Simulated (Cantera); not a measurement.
Feed: 1 mol Si, 5.5 mol Br2, 2.6 mol N2, at 3.38 Torr.

Cantera equilibrium calculation (NASA polynomials, part measured and part estimated; ideal gas, pure solids and liquids). Candidate condensed phases: Br2, Si, Si3N4; 13 gas species. The tables' values for SiBr3 are old estimates; treat these amounts as uncertain. Rates play no part. All values below are at 1623 K.

Base state: Br 0.688, N2 0.220, SiBr2 0.0500, SiBr4 0.0249, SiBr3 0.00984, Br2 0.00710 (mole fractions); condensed: gas only.

What changes in the equilibrium state with this change: N2 from 2.6 to 0.42 mol?


```tsv
species	before	after
Br	0.688	0.839
SiBr2	0.0500	0.0534
N2	0.220	0.0444
SiBr4	0.0249	0.0395
Br2	0.00710	0.0106
SiBr3	0.00984	0.0128
```
